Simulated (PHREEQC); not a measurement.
Predominance of Ag at 40 °C: total Ag 4e-07 mol/kgw, P 0.002, S(6) 0.046, in an inert sodium salt; pH is set by adding NaOH or an inert acid, and the ionic strength runs from 0.15 to 0.67 mol/kgw over the map. No CO2 enters from the air. The second axis is pe, inside the stability field of water, with full redox equilibrium. Solids allowed: Ag2O, Ag3PO4, Ag2SO4, Acanthite, AgMetal. Others were left out.  Each point names the form that holds most of the Ag.

All values are PHREEQC results (ion-association model, wateq4f.dat), not measurements.

Which form predominates at each of these points? (1) pH 7, pe -5.5 (Eh -0.34 V); (2) pH 12, pe 0.5 (Eh 0.03 V); (3) pH 3, pe 0.5 (Eh 0.03 V); (4) pH 5, pe 8 (Eh 0.50 V); (5) pH 5, pe 3.5 (Eh 0.22 V); (6) pH 8, pe 9.5 (Eh 0.59 V); (7) pH 1, pe 0.5 (Eh 0.03 V).

(1) Ag(HS)2-; (2) AgMetal (solid); (3) Acanthite (solid); (4) Ag+; (5) AgMetal (solid); (6) Ag+; (7) Acanthite (solid).

Phases and species missing from the database can't appear, and slow reactions may keep a real system off this map. H3PO4, which wateq4f.dat lacks, is added to it with the constant of phreeqc.dat. Constants without temperature data keep their 25 °C values here. The database has no phosphate complexes of Ag.
